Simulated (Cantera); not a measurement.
A perfectly stirred reactor is fed with 5.99 % C2H4, 19.8 % O2, 74.3 % N2, at 120000 Pa; it is adiabatic with a 425 K inlet, and is followed from long to short residence time, starting on the burning branch (τ in s: 0.059, 0.024, 0.01, 0.0041, 0.0017, 0.00069, 0.00028, 0.00012, 4.8e-05).

Model: GRI-Mech 3.0 (53 species, 325 reactions), integrated in Cantera. GRI-Mech 3.0 was tuned for natural gas; its chemistry of ethylene as a main component is partial and can be far from experiment.

x: mole fraction; the columns are a selection and need not sum to one.

```json
[
 {"τ (s)": "0.059", "T (K)": "2355", "x C2H4": "1.23e-6", "x O2": "0.0221", "x CO2": "0.105", "x C2H6": "<1e-12", "x H2O": "0.113"},
 {"τ (s)": "0.024", "T (K)": "2340", "x C2H4": "?", "x O2": "0.0234", "x CO2": "0.104", "x C2H6": "<1e-12", "x H2O": "0.112"},
 {"τ (s)": "0.010", "T (K)": "2309", "x C2H4": "5.59e-6", "x O2": "0.0252", "x CO2": "0.101", "x C2H6": "1.80e-12", "x H2O": "0.111"},
 {"τ (s)": "0.0041", "T (K)": "2257", "x C2H4": "?", "x O2": "?", "x CO2": "0.0958", "x C2H6": "5.88e-12", "x H2O": "0.108"},
 {"τ (s)": "0.0017", "T (K)": "2188", "x C2H4": "2.06e-5", "x O2": "0.0306", "x CO2": "0.0899", "x C2H6": "1.93e-11", "x H2O": "0.105"},
 {"τ (s)": "0.00069", "T (K)": "2106", "x C2H4": "4.09e-5", "x O2": "0.0338", "x CO2": "0.0836", "x C2H6": "7.05e-11", "x H2O": "0.101"},
 {"τ (s)": "0.00028", "T (K)": "2017", "x C2H4": "8.70e-5", "x O2": "0.0374", "x CO2": "0.0771", "x C2H6": "3.09e-10", "x H2O": "0.0975"},
 {"τ (s)": "0.00012", "T (K)": "1929", "x C2H4": "0.000196", "x O2": "0.0417", "x CO2": "0.0698", "x C2H6": "1.58e-9", "x H2O": "0.0943"},
 {"τ (s)": "4.8e-5", "T (K)": "1820", "x C2H4": "0.000592", "x O2": "0.0506", "x CO2": "0.0564", "x C2H6": "1.67e-8", "x H2O": "0.0917"}
]
```

**Question.** Some entries are withheld; supply them.

**Answer.** 
- 0.024, x C2H4: 2.74e-6
- 0.0041, x C2H4: 1.09e-5
- 0.0041, x O2: 0.0277
